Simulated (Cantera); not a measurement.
A perfectly stirred reactor is fed with C2H6 : O2 : N2 = 1 : 3.65 : 13.7 (molar parts), equivalence ratio 0.96, at 0.340 bar; it is adiabatic with a 450 K inlet, and is followed from long to short residence time, starting on the burning branch (τ in s: 0.052, 0.023, 0.01, 0.0044, 0.0019, 0.00083, 0.00036, 0.00016, 7e-05, 3e-05, 1.3e-05).

Cantera simulation using GRI-Mech 3.0 (53 species, 325 reactions); the numbers are that mechanism's predictions, not measurements.

Q: What does this change do: pressure from 0.340 bar to 4.00 bar?

A: 
| quantity | before | after |
|---|---|---|
| blow-out, bracketed by the residence times tried | burning at 0.160 ms, out at 70.0 µs | burning at 30.0 µs, out at 13.0 µs |
| x(C2H6) at τ = 52.0 ms | 7.28e-7 | 1.09e-7 |
| x(O2) at τ = 52.0 ms | 0.0182 | 0.0108 |
| x(C2H4) at τ = 52.0 ms | 1.16e-6 | 2.84e-7 |
| x(N2O) at τ = 52.0 ms | 8.03e-8 | 4.16e-7 |
| x(NO) at τ = 52.0 ms | 0.000920 | 0.00223 |
| x(C2H6) at τ = 0.830 ms | 3.56e-5 | 5.82e-6 |
| x(O2) at τ = 0.830 ms | 0.0300 | 0.0171 |
| x(C2H4) at τ = 0.830 ms | 1.59e-5 | 1.10e-5 |
| x(N2O) at τ = 0.830 ms | 4.18e-8 | 5.06e-7 |
| x(NO) at τ = 0.830 ms | 5.50e-5 | 0.000357 |
